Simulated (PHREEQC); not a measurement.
Part of a PHREEQC output (ion-association model, phreeqc.dat) (species under 1e-09 mol/kgw left out):

```
Initial solution 1.

-----------------------------Solution composition------------------------------

	Elements           Molality       Moles

	Fe(2)             1.000e-01   1.000e-01
	S(6)              1.000e-01   1.000e-01

----------------------------Description of solution----------------------------

                                       pH  =   5.620      Charge balance
                                       pe  =   4.000
    Specific Conductance (µS/cm,  45°C)  = 12021
                        Density (g/cm³)  =   1.00523
                               Volume (L)  =   1.00991
                        Activity of water  =   0.997
                 Ionic strength (mol/kgw)  =   1.948e-01
                       Mass of water (kg)  =   1.000e+00
                 Total alkalinity (eq/kg)  =  -5.282e-16
                       Temperature (°C)  =  45.00
                  Electrical balance (eq)  =  -3.464e-14
 Percent error, 100*(Cat-|An|)/(Cat+|An|)  =  -0.00
                               Iterations  =  10
                                  Total H  = 1.110125e+02
                                  Total O  = 5.590623e+01

----------------------------Distribution of species----------------------------

                                               Log       Log       Log    mole V
   Species          Molality    Activity  Molality  Activity     Gamma  cm³/mol

   H+              3.027e-06   2.400e-06    -5.519    -5.620    -0.101      0.00
   OH-             2.392e-08   1.676e-08    -7.621    -7.776    -0.154     -3.09
   H2O             5.551e+01   9.975e-01     1.744    -0.001     0.000     18.19
Fe(2)         1.000e-01
   FeSO4           5.128e-02   5.363e-02    -1.290    -1.271     0.019      2.69
   Fe+2            4.871e-02   1.550e-02    -1.312    -1.810    -0.497    -20.21
   FeOH+           1.127e-05   8.262e-06    -4.948    -5.083    -0.135     (0)
   FeHSO4+         1.298e-06   9.599e-07    -5.887    -6.018    -0.131     (0)
S(6)          1.000e-01
   FeSO4           5.128e-02   5.363e-02    -1.290    -1.271     0.019      2.69
   SO4-2           4.871e-02   1.382e-02    -1.312    -1.860    -0.547     17.83
   HSO4-           6.969e-06   5.153e-06    -5.157    -5.288    -0.131     41.60
   FeHSO4+         1.298e-06   9.599e-07    -5.887    -6.018    -0.131     (0)

------------------------------Saturation indices-------------------------------

  Phase               SI** log IAP   log K(318 K,   1 atm)

  H2(g)           -19.34    -22.47   -3.13  H2
  H2O(g)           -1.03     -0.00    1.03  H2O
  Melanterite      -1.68     -3.68   -2.00  FeSO4:7H2O
  O2(g)           -38.38    -41.39   -3.01  O2

**For a gas, SI = log10(fugacity). Fugacity = pressure * phi / 1 atm.
  For ideal gases, phi = 1.
```

Q: What share of the S does its main species hold, and what mean charge does dissolved S carry?

A: FeSO4 holds 51 % of the S; over all its species the charge per S is -0.97.

No solid was allowed to form. Species that the database lacks are ignored. At this temperature some constants are extrapolated from 25 °C, and those without enthalpy data are left unchanged. Rows of some solids may be left out of the saturation table. The pe isn't typed and stays at its default of 4, so the indices of metals, sulfur and redox gases mean little. Solids whose constants lack an enthalpy keep their 25 °C log K in the table.
